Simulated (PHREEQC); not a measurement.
NaOH is added in steps, without added water, to 1 kg of water holding 22 mmol/kgw HCl, 0.63 mmol/kgw Li2SO4 and 7.7 mmol/kgw MgSO4, at 5 °C. Oxygen alone is held at its pressure in air (log pO2 = -0.68). CO2 from the air is kept out. Solids allowed: Brucite, Halite, Mirabilite, Epsomite. Others were left out.

Base run: PHREEQC, ion-association model, wateq4f.dat. Each further column changes one thing. The table gives pH.

```tsv
NaOH added (mol)	base	diluted 2-fold with water	MgSO4 from 0.0077 to 0.00077 mol/kgw	no solid may form
0	1.78	2.05	1.72	1.78
0.002625	1.84	2.17	1.78	1.84
0.007875	1.98	2.61	1.92	1.98
0.0105	2.07	3.41	2.01	2.07
0.01575	2.35	10.70	2.28	2.35
0.01837	2.59	11.06	2.51	2.59
0.02363	10.41	12.36	11.21	11.60
0.02625	10.46	12.54	12.10	12.05
0.0315	10.59	12.76	12.56	12.44
0.03413	10.72	12.84	12.68	12.57
0.03938	11.94	12.96	12.85	12.75
0.042	12.31	13.01	12.91	12.82
```

Constants without temperature data keep their 25 °C values here. In at least one series the solution becomes supersaturated in solids that the run did not let form, among them Brucite.
